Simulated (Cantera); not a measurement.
An adiabatic, constant-volume homogeneous reactor starts with CH₄ : O₂ : N₂ = 1 : 1.54 : 14 (molar parts), equivalence ratio 1.3, at 1675 K and 15000 Torr. Integrator tolerance rtol = 1e-08.

Detailed kinetics in Cantera: GRI-Mech 3.0 (53 species, 325 reactions). The pressure lies above the range GRI-Mech 3.0 was tuned for (to about 10 atm).

```json
[
 {"quantity": "time of steepest temperature rise", "before": "53.7 µs", "after": "18.4 ms"},
 {"quantity": "temperature at 0.300 s", "before": "2735 K", "after": "2243 K"},
 {"quantity": "equilibrium temperature", "before": "2735 K", "after": "2243 K"},
 {"quantity": "x(CH₄) at 0.300 s", "before": "4.84e-12 (gas-phase equilibrium 5.50e-12)", "after": "6.51e-11 (gas-phase equilibrium 7.15e-11)"},
 {"quantity": "x(O₂) at 0.300 s", "before": "0.000181 (gas-phase equilibrium 0.000181)", "after": "1.04e-6 (gas-phase equilibrium 1.04e-6)"},
 {"quantity": "x(HO₂) at 0.300 s", "before": "2.95e-7 (gas-phase equilibrium 2.95e-7)", "after": "1.77e-9 (gas-phase equilibrium 1.77e-9)"},
 {"quantity": "x(H₂O) at 0.300 s", "before": "0.0949 (gas-phase equilibrium 0.0949)", "after": "0.0958 (gas-phase equilibrium 0.0958)"},
 {"quantity": "x(CH₂O) at 0.300 s", "before": "9.76e-9 (gas-phase equilibrium 9.76e-9)", "after": "1.18e-8 (gas-phase equilibrium 1.18e-8)"},
 {"quantity": "x(H₂O₂) at 0.300 s", "before": "8.29e-8 (gas-phase equilibrium 8.29e-8)", "after": "2.41e-9 (gas-phase equilibrium 2.41e-9)"}
]
```

What was changed between the two runs?
A) initial temperature 1675 to 1100 K
B) pressure from 15000 Torr to 8250 Torr
C) N2 14 to 40 parts
D) initial temperature 1675 to 1750 K

A, initial temperature 1675 to 1100 K
